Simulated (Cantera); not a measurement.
What does this Cantera script print?

```python
import numpy as np
import cantera as ct

gas = ct.Solution("gri30.yaml")
gas.TPX = 1400, 100000, {'CH4': 1, 'O2': 1.05, 'N2': 11.6}
reactor = ct.IdealGasConstPressureReactor(gas, energy="on", clone=False)
net = ct.ReactorNet([reactor])
net.rtol, net.atol = 1e-08, 1e-16
show = ['CH4', 'O2', 'HCN', 'CH2O', 'C2H6', 'H2O2', 'HCO']
times = np.geomspace(2e-06, 0.9, 12)

steps = ct.SolutionArray(gas, extra=["t"])
rows = []
print(f"{'t/s':>10s}{'T/K':>9s}{'P/Pa':>11s}" + "".join(f"{s:>11s}" for s in show))
for t in times:
    while net.time < t:
        t_next = net.step()
        steps.append(gas.state, t=t_next)
    rows.append([np.interp(t, steps.t, y) for y in (steps.T, steps.P, *steps(*show).X.T)])
    print(f"{t:10.3e}{rows[-1][0]:9.1f}{rows[-1][1]:11.4g}" + "".join(f"{x:11.3e}" for x in rows[-1][2:]))
rate = np.gradient(steps.T, steps.t)
print("integrator steps:", len(steps.t))
if steps.T.max() > steps.T[0] + 200:
    print(f"time of steepest temperature rise: {steps.t[rate.argmax()]:.4e} s")
gas.TPX = 1400, 100000, {'CH4': 1, 'O2': 1.05, 'N2': 11.6}
gas.equilibrate("HP")
print(f"equilibrium (HP): T = {gas.T:.1f} K  " + "  ".join(f"{s} {gas[s].X[0]:.3e}" for s in show))
```

Output:

```
       t/s      T/K       P/Pa        CH4         O2        HCN       CH2O       C2H6       H2O2        HCO
 2.000e-06   1400.0      1e+05  7.326e-02  7.692e-02  6.532e-22  2.790e-11  7.222e-15  3.105e-11  9.267e-17
 6.531e-06   1400.0      1e+05  7.326e-02  7.692e-02  7.883e-21  3.444e-10  3.125e-13  3.019e-10  1.233e-15
 2.132e-05   1400.0      1e+05  7.326e-02  7.692e-02  9.086e-20  4.042e-09  1.242e-11  2.436e-09  1.503e-14
 6.963e-05   1400.0      1e+05  7.326e-02  7.692e-02  1.066e-18  4.915e-08  5.210e-10  1.295e-08  1.950e-13
 2.274e-04   1400.0      1e+05  7.325e-02  7.692e-02  1.457e-17  7.161e-07  2.930e-08  3.870e-08  3.531e-12
 7.425e-04   1400.0      1e+05  7.322e-02  7.691e-02  2.597e-16  1.152e-05  2.106e-06  4.483e-08  1.034e-10
 2.424e-03   1400.8      1e+05  7.298e-02  7.678e-02  3.798e-15  1.056e-04  4.874e-05  7.514e-08  1.647e-09
 7.916e-03   1410.8      1e+05  7.057e-02  7.530e-02  1.371e-13  6.471e-04  4.869e-04  4.200e-07  2.608e-08
 2.585e-02   1977.0      1e+05  6.037e-04  4.838e-08  4.323e-05  8.550e-07  5.444e-08  2.712e-11  1.548e-08
 8.441e-02   1971.1      1e+05  3.120e-05  3.800e-08  2.019e-05  3.448e-08  1.259e-10  2.007e-11  7.789e-09
 2.756e-01   1970.9      1e+05  4.121e-11  4.186e-08  5.093e-07  1.697e-09  3.291e-20  2.207e-11  7.877e-09
 9.000e-01   1971.0      1e+05  1.889e-11  4.194e-08  1.292e-07  1.697e-09  6.873e-23  2.209e-11  7.875e-09
integrator steps: 2151
time of steepest temperature rise: 1.4096e-02 s
equilibrium (HP): T = 1971.1 K  CH4 2.042e-11  O2 4.199e-08  HCN 3.460e-08  CH2O 1.697e-09  C2H6 7.851e-23  H2O2 2.211e-11  HCO 7.876e-09
```

Detailed kinetics in Cantera: GRI-Mech 3.0 (53 species, 325 reactions).
